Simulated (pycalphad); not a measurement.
All values are pycalphad results on the COST 507 light-alloy database (1999) (1 atm), not direct measurements. These are 1990s assessments: newer ones move some temperatures and phases. Not assessed as a whole: an extrapolation from subsystems, which can miss ternary compounds. Phase fractions are per mole of atoms.

Give the equilibrium state of Mg-1.48Cu-0.28Al-1.55Si (at.%) at 850 K.


```
T = 850.00 K, P = 101325 Pa, N = 1 mol of atoms
G = -38135 J/mol, H = 15830 J/mol, S = 63.49 J/(mol K)  (SER reference)
chemical potentials (J/mol): Mg -36797, Cu -75395, Al -71141, Si -80043
phase             fraction      x(Mg)      x(Cu)      x(Al)      x(Si)
HCP_A3              0.7604     0.9983   0.000229     0.0015   9.73e-06
LIQUID              0.2032     0.9032     0.0720     0.0083     0.0166
MG2SI               0.0364     0.6667       none       none     0.3333
```

Give the equilibrium state of Mg-1.48Cu-0.28Al-1.55Si (at.%) at 550 K.

hcp, fraction 0.914, with <0.01 Cu, 0.01 Al, <0.01 Si at.%; MG2SI, fraction 0.046, with no Cu, no Al, 33.3 Si at.%; CUMG2, fraction 0.026, with 33.3 Cu, no Al, no Si at.%; LAVES_C15, fraction 0.013, with 46.0 Cu, 20.6 Al, 0.01 Si at.%.

Database names, with the compositions (at.%) that they take in these runs: MG2SI: Mg 67 Si 33; LAVES_C15: Cu 45-47 Mg 33 Al 19-22; CUMG2: Mg 67 Cu 33. HCP_A3 is hcp. An entry "none" or "no" means that the model of the phase leaves that element out.
